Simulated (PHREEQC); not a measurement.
0.052 g of hydrous ferric oxide (600 m²/g; 0.2 weak and 0.005 strong sites per Fe, Dzombak-Morel constants, diffuse double layer) in 1 kg of water with 0.05 mol/kgw of an inert sodium salt and 4.3e-05 mol NaH2PO4 and 8.4e-06 mol NaAsO2, at 25 °C; the pH is set by adding NaOH or the inert anion's acid. No oxygen is let in. The system is closed to CO2. No solid was allowed to form.

The series has 17 steps of pH, from 3 to 9.

Computed with PHREEQC (ion-association model, wateq4f.dat).

Question: Near which pH is half of the P sorbed, and on which side is more sorbed?

Answer: Near pH 8.2, with more sorbed at lower pH.

Question: Near which pH is half of the As sorbed, and on which side is more sorbed?

Answer: Near pH 4.0, with more sorbed at higher pH.

Question: At which pH does the surface charge pass through zero?

Answer: Near pH 7.1.

H3PO4, which wateq4f.dat lacks, is added to it with the constant of phreeqc.dat. The oxide is taken as insoluble; below pH 4 it would dissolve.
